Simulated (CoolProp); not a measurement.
CF3OCH3 (HFE-143m) along the isotherm 286 K: fugacity coefficient from the reference equation and from simpler models built on Tc = 377.9 K, pc = 3.645 MPa, ω = 0.289; each cubic takes its own stable root.

Values from CoolProp's reference Helmholtz-energy equation of state, Akasaka 2012.

| p (MPa) | phase | reference |
|---|---|---|
| 0.0228 | gas | 0.9936 |
| 0.0384 | gas | 0.9893 |
| 0.0648 | gas | 0.9819 |
| 0.109 | gas | 0.9696 |
| 0.185 | gas | 0.9487 |
| 0.312 | gas | 0.9139 |
| 0.526 | liquid | 0.6738 |
| 0.888 | liquid | 0.4045 |
| 1.5 | liquid | 0.2450 |
| 2.53 | liquid | 0.1509 |
| 4.27 | liquid | 0.09530 |
| 7.2 | liquid | 0.06289 |

### Question
How far does each simpler model (Redlich-Kwong, Soave-Redlich-Kwong) lie from the reference over these 12 states: mean and median of the absolute difference, and the worst?

### Answer
- Redlich-Kwong: mean 24.5 %, median 17.6 %, worst +56.2 % at 286 K and 7.2 MPa
- Soave-Redlich-Kwong: mean 2.8 %, median 2.5 %, worst +8.0 % at 286 K and 7.2 MPa

At some of these states Redlich-Kwong gives the other phase, because its saturation line lies elsewhere.
